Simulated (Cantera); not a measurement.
**Counterflow diffusion flame**

A counterflow diffusion flame at 2.96 atm, nozzles 20 mm apart: fuel side C₂H₆ = 1 (molar parts) at 375 K, oxidiser side O₂ : N₂ = 0.18 : 0.82 (molar parts) at 475 K, fuel mass flux 1.1 times the oxidiser's; mixture-averaged transport, no radiation.

Model: GRI-Mech 3.0 (53 species, 325 reactions), integrated in Cantera. GRI-Mech 3.0 has no aromatics or soot, which form on the fuel side of real flames. The maximum strain rate includes the flame's own expansion and is several times the mean.

```
oxidiser flux (kg/m²/s)  max strain (1/s)  mean strain (1/s)  T max (K)  peak x OH  peak x H  peak x NO  peak x CO  peak x C₂H₂
-----------------------  ----------------  -----------------  ---------  ---------  --------  ---------  ---------  -----------
0.75                                  196               31.4       2045    0.00435   0.00169   0.000195     0.0390       0.0354
0.97                                  249               40.7       2034    0.00444   0.00181   0.000189     0.0392       0.0341
1.2                                   304               50.3       2024    0.00451   0.00192   0.000184     0.0395       0.0329
1.6                                   398               67.1       2011    0.00459   0.00206   0.000176     0.0400       0.0314
2.1                                   513               88.0       1998    0.00465   0.00220   0.000166     0.0405       0.0299
2.7                                   648                113       1984    0.00468   0.00233   0.000155     0.0410       0.0284
3.5                                   824                147       1969    0.00468   0.00246   0.000143     0.0416       0.0268
4.5                                  1040                189       1953    0.00464   0.00257   0.000129     0.0423       0.0251
5.8                                  1310                243       1935    0.00457   0.00267   0.000114     0.0431       0.0233
7.4                                  1630                310       1916    0.00446   0.00274    9.84e-5     0.0441       0.0215
```
x: mole fraction; the columns are a selection and need not sum to one.
